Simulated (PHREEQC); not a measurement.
Part of a PHREEQC output (ion-association model, phreeqc.dat) (species under 1e-09 mol/kgw left out):

```
Initial solution 1.

-----------------------------Solution composition------------------------------

	Elements           Molality       Moles

	Cl                1.602e-01   1.602e-01
	S(-2)             1.440e-02   1.440e-02
	Zn                9.300e-05   9.300e-05

----------------------------Description of solution----------------------------

                                       pH  =   0.889      Charge balance
                                       pe  =   4.000
    Specific Conductance (µS/cm,  20°C)  = 48775
                        Density (g/cm³)  =   1.00108
                               Volume (L)  =   1.00525
                        Activity of water  =   0.994
                 Ionic strength (mol/kgw)  =   1.603e-01
                       Mass of water (kg)  =   1.000e+00
                 Total alkalinity (eq/kg)  =  -1.600e-01
                       Temperature (°C)  =  20.00
                  Electrical balance (eq)  =   2.772e-16
 Percent error, 100*(Cat-|An|)/(Cat+|An|)  =   0.00
                               Iterations  =  12
                                  Total H  = 1.112012e+02
                                  Total O  = 5.550622e+01

----------------------------Distribution of species----------------------------

                                               Log       Log       Log    mole V
   Species          Molality    Activity  Molality  Activity     Gamma  cm³/mol

   H+              1.600e-01   1.292e-01    -0.796    -0.889    -0.093      0.00
   H2O             5.551e+01   9.943e-01     1.744    -0.002     0.000     18.05
Cl            1.602e-01
   Cl-             1.602e-01   1.175e-01    -0.795    -0.930    -0.134     18.24
   ZnCl+           8.942e-06   6.587e-06    -5.049    -5.181    -0.133    -19.50
   ZnCl2           7.655e-07   7.943e-07    -6.116    -6.100     0.016    112.53
   ZnCl3-          1.379e-07   1.016e-07    -6.860    -6.993    -0.133     15.55
   ZnCl4-2         1.773e-08   5.748e-09    -7.751    -8.240    -0.489    146.24
S(-2)         1.440e-02
   H2S             1.439e-02   1.494e-02    -1.842    -1.826     0.016     37.14
   Zn(HS)2         2.791e-06   2.896e-06    -5.554    -5.538     0.016     (0)
   HS-             1.555e-08   1.130e-08    -7.808    -7.947    -0.139     20.68
Zn            9.300e-05
   Zn+2            8.035e-05   2.606e-05    -4.095    -4.584    -0.489    -24.24
   ZnCl+           8.942e-06   6.587e-06    -5.049    -5.181    -0.133    -19.50
   Zn(HS)2         2.791e-06   2.896e-06    -5.554    -5.538     0.016     (0)
   ZnCl2           7.655e-07   7.943e-07    -6.116    -6.100     0.016    112.53
   ZnCl3-          1.379e-07   1.016e-07    -6.860    -6.993    -0.133     15.55
   ZnCl4-2         1.773e-08   5.748e-09    -7.751    -8.240    -0.489    146.24

------------------------------Saturation indices-------------------------------

  Phase               SI** log IAP   log K(293 K,   1 atm)

  H2(g)            -9.82    -12.91   -3.09  H2
  H2O(g)           -1.64     -0.00    1.63  H2O
  H2S(g)           -0.83     -8.84   -8.00  H2S
  O2(g)           -65.36    -68.22   -2.85  O2
  Sphalerite        0.08    -11.64  -11.72  ZnS
  Sulfur            2.95      7.95    5.00  S
  Zn(OH)2(e)      -14.31     -2.81   11.50  Zn(OH)2

**For a gas, SI = log10(fugacity). Fugacity = pressure * phi / 1 atm.
  For ideal gases, phi = 1.
```

Task: What share of the Zn does its main species hold, and what mean charge does dissolved Zn carry?

Result: Zn+2 holds 86 % of the Zn; over all its species the charge per Zn is 1.82.

Precipitation was switched off in this run. Examples of supersaturated solids here: Sphalerite (slow to form). Others may be too. Complexes and solids missing from the database can't appear. Rows of some solids may be left out of the saturation table. The pe isn't typed and stays at its default of 4, so the indices of metals, sulfur and redox gases mean little.
